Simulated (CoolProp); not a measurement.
A single-stage vapour-compression cycle with R1234yf: evaporating at 232.15 K (dew point), condensing at 282.15 K (bubble point), superheat 10 K, subcooling 0 K, compressor efficiency 0.6, no pressure losses. Each further row changes one setting.

Model: reference Helmholtz-energy equation of state, Lemmon 2022, in CoolProp.

```
case                              cooling COP  pressure ratio  discharge temperature (K)  refrigerating effect (kJ/kg)  volumetric capacity (kJ/m³)
--------------------------------  -----------  --------------  -------------------------  ----------------------------  ---------------------------
as stated                                2.19            7.16                      317.8                           132                          455
evaporating temperature 237.15 K         2.56            5.63                      314.2                           135                          585
condensing temperature 277.15 K          2.52            6.10                      311.5                           138                          477
subcooling 5 K                           2.30            7.16                      317.8                           138                          477
superheat 20 K                           2.23            7.16                      328.8                           140                          461
compressor efficiency 0.5                1.83            7.16                      330.0                           132                          455
```
